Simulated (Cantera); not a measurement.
# Adiabatic ignition

An adiabatic, constant-pressure homogeneous reactor starts with 6.44 % CH4, 0.773 % C2H6, 0.709 % C3H8, 16.0 % O2, 60.0 % N2, 16.1 % CO2, at 1100 K and 5.00 bar.

Cantera simulation using GRI-Mech 3.0 (53 species, 325 reactions); the numbers are that mechanism's predictions, not measurements.

| t (s) | T (K) | x CH4 | x C2H6 | x C3H8 | x N2O | x H2O2 | x CH2CO |
|---|---|---|---|---|---|---|---|
| 4.00e-6 | 1100 | 0.0644 | 0.00773 | 0.00709 | <1e-12 | 2.23e-11 | <1e-12 |
| 1.16e-5 | 1100 | 0.0644 | 0.00773 | 0.00709 | <1e-12 | 2.28e-10 | <1e-12 |
| 3.38e-5 | 1100 | 0.0644 | 0.00773 | 0.00709 | <1e-12 | 2.10e-9 | <1e-12 |
| 9.82e-5 | 1100 | 0.0644 | 0.00773 | 0.00709 | <1e-12 | 1.85e-8 | <1e-12 |
| 0.000285 | 1100 | 0.0644 | 0.00773 | 0.00709 | <1e-12 | 1.59e-7 | 1.18e-11 |
| 0.000830 | 1100 | 0.0644 | 0.00772 | 0.00708 | 9.17e-12 | 1.27e-6 | 9.98e-10 |
| 0.00241 | 1101 | 0.0643 | 0.00763 | 0.00697 | 9.54e-11 | 7.59e-6 | 2.19e-7 |
| 0.00701 | 2403 | <1e-12 | <1e-12 | <1e-12 | 1.38e-7 | 9.16e-8 | <1e-12 |
| 0.0204 | 2406 | <1e-12 | <1e-12 | <1e-12 | 1.23e-7 | 7.08e-8 | <1e-12 |
| 0.0592 | 2404 | <1e-12 | <1e-12 | <1e-12 | 1.27e-7 | 6.93e-8 | <1e-12 |
| 0.172 | 2404 | <1e-12 | <1e-12 | <1e-12 | 1.27e-7 | 6.93e-8 | <1e-12 |
| 0.500 | 2404 | <1e-12 | <1e-12 | <1e-12 | 1.27e-7 | 6.93e-8 | <1e-12 |
x: mole fraction; the columns are a selection and need not sum to one.

```yaml
time_of_steepest_temperature_rise: 6.71 ms
temperature at 0.500 s: 2404 K
equilibrium_temperature: 2404 K
x(CH4) at 0.500 s: <1e-12 (gas-phase equilibrium <1e-12)
x(C2H6) at 0.500 s: <1e-12 (gas-phase equilibrium <1e-12)
x(C3H8) at 0.500 s: <1e-12 (gas-phase equilibrium <1e-12)
```
